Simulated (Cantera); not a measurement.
Adiabatic ignition

An adiabatic, constant-volume homogeneous reactor starts with 11.2 % C₂H₄, 18.7 % O₂, 70.1 % N₂, equivalence ratio 1.8, at 1075 K and 750 Torr.

Cantera simulation using GRI-Mech 3.0 (53 species, 325 reactions); the numbers are that mechanism's predictions, not measurements. GRI-Mech 3.0 was tuned for natural gas; its chemistry of ethylene as a main component is partial and can be far from experiment.

```json
[
 {"t (s)": "5.00e-6", "T (K)": "1075", "P (bar)": "1.00", "x C₂H₄": "0.112", "x O₂": "0.187", "x C₂H₂": "1.28e-10", "x CH₂O": "<1e-12", "x C₂H₆": "<1e-12", "x H₂": "1.28e-10", "x H₂O₂": "<1e-12"},
 {"t (s)": "1.50e-5", "T (K)": "1075", "P (bar)": "1.00", "x C₂H₄": "0.112", "x O₂": "0.187", "x C₂H₂": "3.84e-10", "x CH₂O": "<1e-12", "x C₂H₆": "<1e-12", "x H₂": "3.84e-10", "x H₂O₂": "<1e-12"},
 {"t (s)": "4.50e-5", "T (K)": "1075", "P (bar)": "1.00", "x C₂H₄": "0.112", "x O₂": "0.187", "x C₂H₂": "1.15e-9", "x CH₂O": "<1e-12", "x C₂H₆": "<1e-12", "x H₂": "1.15e-9", "x H₂O₂": "<1e-12"},
 {"t (s)": "0.000135", "T (K)": "1075", "P (bar)": "1.00", "x C₂H₄": "0.112", "x O₂": "0.187", "x C₂H₂": "3.46e-9", "x CH₂O": "<1e-12", "x C₂H₆": "<1e-12", "x H₂": "3.46e-9", "x H₂O₂": "<1e-12"},
 {"t (s)": "0.000405", "T (K)": "1075", "P (bar)": "1.00", "x C₂H₄": "0.112", "x O₂": "0.187", "x C₂H₂": "1.04e-8", "x CH₂O": "2.08e-12", "x C₂H₆": "<1e-12", "x H₂": "1.04e-8", "x H₂O₂": "<1e-12"},
 {"t (s)": "0.00122", "T (K)": "1075", "P (bar)": "1.00", "x C₂H₄": "0.112", "x O₂": "0.187", "x C₂H₂": "3.11e-8", "x CH₂O": "1.20e-11", "x C₂H₆": "<1e-12", "x H₂": "3.11e-8", "x H₂O₂": "<1e-12"},
 {"t (s)": "0.00365", "T (K)": "1075", "P (bar)": "1.00", "x C₂H₄": "0.112", "x O₂": "0.187", "x C₂H₂": "9.34e-8", "x CH₂O": "9.58e-11", "x C₂H₆": "<1e-12", "x H₂": "9.34e-8", "x H₂O₂": "<1e-12"},
 {"t (s)": "0.0110", "T (K)": "1075", "P (bar)": "1.000", "x C₂H₄": "0.112", "x O₂": "0.187", "x C₂H₂": "2.80e-7", "x CH₂O": "3.35e-9", "x C₂H₆": "<1e-12", "x H₂": "2.82e-7", "x H₂O₂": "1.43e-12"},
 {"t (s)": "0.0329", "T (K)": "2883", "P (bar)": "3.12", "x C₂H₄": "<1e-12", "x O₂": "0.000346", "x C₂H₂": "<1e-12", "x CH₂O": "1.80e-8", "x C₂H₆": "<1e-12", "x H₂": "0.0858", "x H₂O₂": "4.47e-8"},
 {"t (s)": "0.0987", "T (K)": "2883", "P (bar)": "3.12", "x C₂H₄": "<1e-12", "x O₂": "0.000346", "x C₂H₂": "<1e-12", "x CH₂O": "1.80e-8", "x C₂H₆": "<1e-12", "x H₂": "0.0858", "x H₂O₂": "4.47e-8"},
 {"t (s)": "0.296", "T (K)": "2883", "P (bar)": "3.12", "x C₂H₄": "<1e-12", "x O₂": "0.000346", "x C₂H₂": "<1e-12", "x CH₂O": "1.80e-8", "x C₂H₆": "<1e-12", "x H₂": "0.0858", "x H₂O₂": "4.47e-8"},
 {"t (s)": "0.888", "T (K)": "2883", "P (bar)": "3.12", "x C₂H₄": "<1e-12", "x O₂": "0.000346", "x C₂H₂": "<1e-12", "x CH₂O": "1.80e-8", "x C₂H₆": "<1e-12", "x H₂": "0.0858", "x H₂O₂": "4.47e-8"},
 {"t (s)": "2.67", "T (K)": "2883", "P (bar)": "3.12", "x C₂H₄": "<1e-12", "x O₂": "0.000346", "x C₂H₂": "<1e-12", "x CH₂O": "1.80e-8", "x C₂H₆": "<1e-12", "x H₂": "0.0858", "x H₂O₂": "4.47e-8"},
 {"t (s)": "8.00", "T (K)": "2883", "P (bar)": "3.12", "x C₂H₄": "<1e-12", "x O₂": "0.000346", "x C₂H₂": "<1e-12", "x CH₂O": "1.80e-8", "x C₂H₆": "<1e-12", "x H₂": "0.0858", "x H₂O₂": "4.47e-8"}
]
```
x: mole fraction; the columns are a selection and need not sum to one.

| Quantity | Value |
|---|---|
| time of steepest temperature rise | 24.5 ms |
| temperature at 8.00 s | 2883 K |
| equilibrium temperature | 2883 K |
| x(C₂H₄) at 8.00 s | <1e-12 (gas-phase equilibrium <1e-12) |
| x(O₂) at 8.00 s | 0.000346 (gas-phase equilibrium 0.000346) |
| x(C₂H₂) at 8.00 s | <1e-12 (gas-phase equilibrium <1e-12) |
